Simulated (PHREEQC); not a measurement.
A solution holds 0.059 mol/kgw NaHCO3, 0.0073 mol/kgw NaOH and 0.00011 mol/kgw LiCl, at 25 °C. Closed to the air; pH follows from the charge balance.

Computed with PHREEQC (ion-association model, wateq4f.dat).

Q: Give the saturation index SI = log(IAP/K) of Natron (Na2CO3:10H2O), Nahcolite (NaHCO3), before anything precipitates. Which could form?

A: Natron -3.96; Nahcolite -2.14. All of them are undersaturated. (pH 9.04.)
